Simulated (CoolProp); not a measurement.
The fluid at 509.71 K and 1.7 MPa flows at 0.21 m/s in a round tube of 12.7 mm bore and 1.5 µm roughness, fully developed (64/Re and Nu = 3.66 if laminar; Colebrook and Gnielinski if turbulent). The same conditions are run with several fluids, on thermodynamics alone (safety and materials aside).

Computed with CoolProp (reference Helmholtz-energy equation of state of each fluid (ethylbenzene: Zhou 2012; n-decane: Lemmon 2006; n-dodecane: Lemmon 2004; m-xylene: Zhou 2012; o-xylene: Zhou 2012)).

Problem. Rank ethylbenzene, n-decane, n-dodecane, m-xylene, o-xylene by Reynolds number, highest first.

Solution. m-xylene (14800), ethylbenzene (14600), o-xylene (12700), n-decane (10700), n-dodecane (8880)

| fluid | Darcy friction factor | pressure drop (Pa/m) | heat-transfer coefficient (W/(m² K)) | mass flow (kg/h) |
|---|---|---|---|---|
| ethylbenzene | 0.0282 | 31.9 | 573 | 62.3 |
| n-decane | 0.0305 | 28.9 | 492 | 52.3 |
| n-dodecane | 0.0320 | 32.3 | 476 | 55.5 |
| m-xylene | 0.0281 | 31.6 | 562 | 62.0 |
| o-xylene | 0.0292 | 34.1 | 532 | 64.3 |

Transport values come from each fluid's own correlations; those of ethylbenzene are estimates that may be off by 10 % or more.
